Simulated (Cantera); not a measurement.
**Equilibrium for abatement and gas-phase synthesis: SF6 + SO2 + O2**

Charge: 1 mol SF6, 0.015 mol SO2, 2.3 mol O2, equilibrated at 5100 Torr.

These are equilibrium values from Cantera (NASA tables, ideal gas, pure condensed phases), not measurements of a reactor. Candidate condensed phases: S; 25 gas species. The tables' values for SOF2, SF5, SF3 are old estimates; treat these amounts as uncertain. Kinetics and transport are ignored.

```tsv
T (K)	x O2	x SF6	x F	x SO2F2	x SF4	x F2	x SOF2
900	0.693	0.300	1.11e-6	0.00680	1.91e-9	7.88e-9	1.61e-10
1050	0.693	0.300	4.74e-5	0.00681	1.46e-7	6.17e-7	9.63e-9
1200	0.692	0.300	0.000785	0.00700	3.81e-6	1.58e-5	2.11e-7
1350	0.688	0.297	0.00665	0.00850	5.19e-5	0.000178	2.75e-6
1500	0.667	0.284	0.0326	0.0150	0.000510	0.000971	3.27e-5
1650	0.609	0.245	0.106	0.0321	0.00374	0.00305	0.000343
1800	0.494	0.162	0.255	0.0606	0.0181	0.00636	0.00259
```
x: gas mole fraction; nothing condenses.

From 900 K to 1800 K nothing is condensed.
